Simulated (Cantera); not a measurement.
Charge: 1 mol Si3N4, 0.097 mol CO2, 53 mol N2, held at 1573.15 K and 1.33 mbar.

Equilibrium computed with Cantera from the NASA thermochemical tables; the gas is ideal and each condensed phase is pure. Candidate condensed phases: C, Si, SiC, SiO2, Si2N2O, Si3N4; 34 gas species. Mutual solubility and eutectic melting of coexisting phases are not modelled. Kinetics and transport are ignored.

Base state: N2 0.997, SiO 0.00183, CO 0.000877, Si 1.12e-5 (mole fractions); condensed: SiC(s) + Si2N2O(s) + Si3N4(s).

Problem. What changes in the equilibrium state with this change: pressure from 1.33 mbar to 0.100 bar?

Solution. 
| species | before | after |
|---|---|---|
| N2 | 0.997 | 0.999 |
| CO | 0.000877 | 0.000879 |
| SiO | 0.00183 | 5.80e-6 |
| Si | 1.12e-5 | 8.37e-9 |
| SiC(s), mol | 0.0503 | 0.0503 |
| Si2N2O(s), mol | 0.0496 | 0.147 |
| Si3N4(s), mol | 0.917 | 0.885 |

Problem. What changes in the equilibrium state with this change: Si3N4 replaced by SiC?

Solution. 
| species | before | after |
|---|---|---|
| N2 | 0.997 | 0.996 |
| CO | 0.000877 | 0.00274 |
| SiO | 0.00183 | 0.000909 |
| Si | 1.12e-5 | 4.46e-6 |
| SiC(s), mol | 0.0503 | 0.951 |
| Si2N2O(s), mol | 0.0496 | 0 |
| Si3N4(s), mol | 0.917 | 0 |
